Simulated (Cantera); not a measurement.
## Adiabatic ignition

An adiabatic, constant-pressure homogeneous reactor starts with C2H4 : O2 : N2 = 1 : 9.09 : 34.2 (molar parts), at 1723 K and 4.93 atm.

Computed with Cantera and GRI-Mech 3.0 (53 species, 325 reactions). GRI-Mech 3.0 was tuned for natural gas; its chemistry of ethylene as a main component is partial and can be far from experiment.

```csv
t (s),T (K),x C2H4,x O2,x C2H2,x NO,x H2,x C2H6,x HCN
9.00e-6,2157,<1e-12,0.140,1.20e-11,9.25e-6,0.00146,<1e-12,1.48e-9
2.06e-5,2315,<1e-12,0.134,<1e-12,5.88e-5,0.00114,<1e-12,3.15e-12
4.73e-5,2419,<1e-12,0.135,<1e-12,0.000157,0.000500,<1e-12,1.45e-12
0.000109,2455,<1e-12,0.136,<1e-12,0.000293,0.000273,<1e-12,<1e-12
0.000249,2459,<1e-12,0.136,<1e-12,0.000538,0.000251,<1e-12,<1e-12
0.000571,2458,<1e-12,0.135,<1e-12,0.00108,0.000250,<1e-12,<1e-12
0.00131,2455,<1e-12,0.135,<1e-12,0.00227,0.000247,<1e-12,<1e-12
0.00300,2451,<1e-12,0.134,<1e-12,0.00467,0.000243,<1e-12,<1e-12
0.00688,2443,<1e-12,0.132,<1e-12,0.00873,0.000236,<1e-12,<1e-12
0.0158,2434,<1e-12,0.129,<1e-12,0.0132,0.000228,<1e-12,<1e-12
0.0362,2430,<1e-12,0.128,<1e-12,0.0154,0.000224,<1e-12,<1e-12
0.0829,2429,<1e-12,0.128,<1e-12,0.0156,0.000223,<1e-12,<1e-12
0.190,2429,<1e-12,0.128,<1e-12,0.0156,0.000223,<1e-12,<1e-12
0.436,2429,<1e-12,0.128,<1e-12,0.0156,0.000223,<1e-12,<1e-12
1.00,2429,<1e-12,0.128,<1e-12,0.0156,0.000223,<1e-12,<1e-12
```
x: mole fraction; the columns are a selection and need not sum to one.

time of steepest temperature rise: 5.03 µs
temperature at 1.00 s: 2429 K
equilibrium temperature: 2429 K
x(C2H4) at 1.00 s: <1e-12 (gas-phase equilibrium <1e-12)
x(O2) at 1.00 s: 0.128 (gas-phase equilibrium 0.128)
x(C2H2) at 1.00 s: <1e-12 (gas-phase equilibrium <1e-12)
